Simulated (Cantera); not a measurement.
**Stirred combustor or abatement burner**

A perfectly stirred reactor is fed with 8.82 % CH3OH, 19.1 % O2, 72.0 % N2, equivalence ratio 0.69, at 1000000 Pa; it is adiabatic with a 375 K inlet, and is followed from long to short residence time, starting on the burning branch (τ in s: 0.081, 0.035, 0.016, 0.0069, 0.003, 0.0013, 0.00058, 0.00026, 0.00011, 5e-05).

Cantera simulation using GRI-Mech 3.0 (53 species, 325 reactions); the numbers are that mechanism's predictions, not measurements. GRI-Mech 3.0 was tuned for natural gas; its chemistry of methanol as a main component is partial and can be far from experiment.

```
τ (s)    T (K)   x CH3OH    x O2    x CH3   x H2O2    x CH2O     x NO      x OH
-------  -----  --------  ------  -------  -------  --------  -------  --------
0.081     1927   8.52e-7  0.0564  3.02e-8  2.05e-7   6.74e-7  9.21e-5  0.000801
0.035     1926   1.83e-6  0.0564  5.98e-8  2.29e-7   1.45e-6  4.86e-5  0.000859
0.016     1925   3.59e-6  0.0565  1.03e-7  2.73e-7   2.86e-6  3.00e-5  0.000954
0.0069    1922   7.06e-6  0.0566  1.67e-7  3.55e-7   5.66e-6  2.06e-5   0.00111
0.0030    1917   1.33e-5  0.0568  2.50e-7  4.87e-7   1.08e-5  1.60e-5   0.00133
0.0013    1908   2.46e-5  0.0572  3.64e-7  6.90e-7   2.02e-5  1.32e-5   0.00160
0.00058   1894   4.46e-5  0.0579  5.46e-7  9.82e-7   3.70e-5  1.07e-5   0.00190
0.00026   1871   8.26e-5  0.0593  9.21e-7  1.42e-6   6.91e-5  7.92e-6   0.00215
0.00011   1822  0.000180  0.0625  1.98e-6  2.29e-6  0.000150  4.61e-6   0.00214
5.0e-5     375    0.0882   0.191   <1e-12   <1e-12    <1e-12   <1e-12    <1e-12
```
x: mole fraction; the columns are a selection and need not sum to one.
